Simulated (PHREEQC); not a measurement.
PHREEQC input (ion-association model, wateq4f.dat):

```
SOLUTION 1
  temp 25
  units mol/kgw
  pH 7 charge
  N(5) 0.22
  Ni 0.205
  B 0.0033
  Cl 0.19
END
```

Output (species under 1e-10 mol/kgw left out):

```
Initial solution 1.

-----------------------------Solution composition------------------------------

	Elements           Molality       Moles

	B                 3.300e-03   3.300e-03
	Cl                1.900e-01   1.900e-01
	N(5)              2.200e-01   2.200e-01
	Ni                2.050e-01   2.050e-01

----------------------------Description of solution----------------------------

                                       pH  =   5.491      Charge balance
                                       pe  =   4.000
                        Activity of water  =   0.990
                 Ionic strength (mol/kgw)  =   5.637e-01
                       Mass of water (kg)  =   1.000e+00
                 Total alkalinity (eq/kg)  =  -1.946e-16
                       Temperature (°C)  =  25.00
                  Electrical balance (eq)  =   7.131e-16
 Percent error, 100*(Cat-|An|)/(Cat+|An|)  =   0.00
                               Iterations  =   6
                                  Total H  = 1.110223e+02
                                  Total O  = 5.617612e+01

----------------------------Distribution of species----------------------------

                                               Log       Log       Log    mole V
   Species          Molality    Activity  Molality  Activity     Gamma  cm³/mol

   H+              4.243e-06   3.226e-06    -5.372    -5.491    -0.119      0.00
   OH-             4.931e-09   3.072e-09    -8.307    -8.513    -0.206     (0)
   H2O             5.551e+01   9.900e-01     1.744    -0.004     0.000     18.07
B             3.300e-03
   H3BO3           3.299e-03   3.756e-03    -2.482    -2.425     0.056     (0)
   H2BO3-          1.156e-06   6.699e-07    -5.937    -6.174    -0.237     (0)
Cl            1.900e-01
   Cl-             1.621e-01   1.030e-01    -0.790    -0.987    -0.197     (0)
   NiCl+           1.881e-02   1.387e-02    -1.726    -1.858    -0.132     (0)
   NiCl2           4.553e-03   5.184e-03    -2.342    -2.285     0.056     (0)
N(5)          2.200e-01
   NO3-            2.200e-01   1.325e-01    -0.658    -0.878    -0.220     (0)
Ni            2.050e-01
   Ni+2            1.816e-01   5.362e-02    -0.741    -1.271    -0.530     (0)
   NiCl+           1.881e-02   1.387e-02    -1.726    -1.858    -0.132     (0)
   NiCl2           4.553e-03   5.184e-03    -2.342    -2.285     0.056     (0)
   NiOH+           3.081e-06   2.271e-06    -5.511    -5.644    -0.132     (0)
   Ni(OH)2         4.434e-10   5.048e-10    -9.353    -9.297     0.056     (0)

------------------------------Saturation indices-------------------------------

  Phase               SI** log IAP   log K(298 K,   1 atm)

  Bunsenite        -2.74      9.71   12.45  NiO
  H2(g)           -18.98    -22.13   -3.15  H2
  H2O(g)           -1.51     -0.00    1.51  H2O
  Ni(OH)2          -1.10      9.70   10.80  Ni(OH)2
  O2(g)           -45.23    -48.12   -2.89  O2

**For a gas, SI = log10(fugacity). Fugacity = pressure * phi / 1 atm.
  For ideal gases, phi = 1.
```

This is a speciation only: nothing precipitates in the calculation. Rows of some solids may be left out of the saturation table. The pe isn't typed and stays at its default of 4, so the indices of metals, sulfur and redox gases mean little.
